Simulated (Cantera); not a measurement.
Charge: 1 mol Al, 0.38 mol O2, a varied amount of H2, equilibrated at 133 Pa.

Points: T (K) = 1000, 1100, 1200, 1300, 1400, 1500, 1600, 1700, 1800, 1900; n(H2) (mol) = 32, 66, 100, 130, 170, 200, 230.

Cantera's Mixture.equilibrate('TP', solver="vcs", rtol=1e-11, max_steps=5000) on the NASA tables stopped like this:

```
ERROR: FAILURE its = 5001!

*******************************************************************************
CanteraError thrown by MultiPhase::equilibrate:
VCS solver failed. Return code: -1
*******************************************************************************
```

### Question
What got this run through?

### Answer
This is not unique; one that fits is The failure is numerical, not chemical. The same input converged with solver="gibbs", rtol=1e-10, max_steps=50000, and the result passed a check of the equilibrium conditions:
```
   1000         32  AL(L) + AL2O3(a)
   1000         66  AL(L) + AL2O3(a)
   1000        100  AL(L) + AL2O3(a)
   1000        130  AL(L) + AL2O3(a)
   1000        170  AL(L) + AL2O3(a)
   1000        200  AL(L) + AL2O3(a)
   1000        230  AL(L) + AL2O3(a)
   1100         32  AL(L) + AL2O3(a)
   1100         66  AL(L) + AL2O3(a)
   1100        100  AL(L) + AL2O3(a)
   1100        130  AL(L) + AL2O3(a)
   1100        170  AL(L) + AL2O3(a)
   1100        200  AL(L) + AL2O3(a)
   1100        230  AL(L) + AL2O3(a)
   1200         32  AL(L) + AL2O3(a)
   1200         66  AL(L) + AL2O3(a)
   1200        100  AL(L) + AL2O3(a)
   1200        130  AL(L) + AL2O3(a)
   1200        170  AL(L) + AL2O3(a)
   1200        200  AL(L) + AL2O3(a)
   1200        230  AL(L) + AL2O3(a)
   1300         32  AL(L) + AL2O3(a)
   1300         66  AL(L) + AL2O3(a)
   1300        100  AL(L) + AL2O3(a)
   1300        130  AL(L) + AL2O3(a)
   1300        170  AL(L) + AL2O3(a)
   1300        200  AL(L) + AL2O3(a)
   1300        230  AL(L) + AL2O3(a)
   1400         32  AL(L) + AL2O3(a)
   1400         66  AL(L) + AL2O3(a)
   1400        100  AL(L) + AL2O3(a)
   1400        130  AL(L) + AL2O3(a)
   1400        170  AL(L) + AL2O3(a)
   1400        200  AL2O3(a)
   1400        230  AL2O3(a)
   1500         32  AL2O3(a)
   1500         66  AL2O3(a)
   1500        100  AL2O3(a)
   1500        130  AL2O3(a)
   1500        170  AL2O3(a)
   1500        200  AL2O3(a)
   1500        230  AL2O3(a)
   1600         32  AL2O3(a)
   1600         66  AL2O3(a)
   1600        100  AL2O3(a)
   1600        130  AL2O3(a)
   1600        170  AL2O3(a)
   1600        200  AL2O3(a)
   1600        230  AL2O3(a)
   1700         32  AL2O3(a)
   1700         66  AL2O3(a)
   1700        100  AL2O3(a)
   1700        130  AL2O3(a)
   1700        170  AL2O3(a)
   1700        200  AL2O3(a)
   1700        230  AL2O3(a)
   1800         32  AL2O3(a)
   1800         66  AL2O3(a)
   1800        100  AL2O3(a)
   1800        130  AL2O3(a)
   1800        170  AL2O3(a)
   1800        200  AL2O3(a)
   1800        230  AL2O3(a)
   1900         32  AL2O3(a)
   1900         66  AL2O3(a)
   1900        100  AL2O3(a)
   1900        130  AL2O3(a)
   1900        170  AL2O3(a)
   1900        200  AL2O3(a)
   1900        230  AL2O3(a)
```

The gas is ideal and each condensed phase is pure. Mutual solubility and eutectic melting of coexisting phases are not modelled.
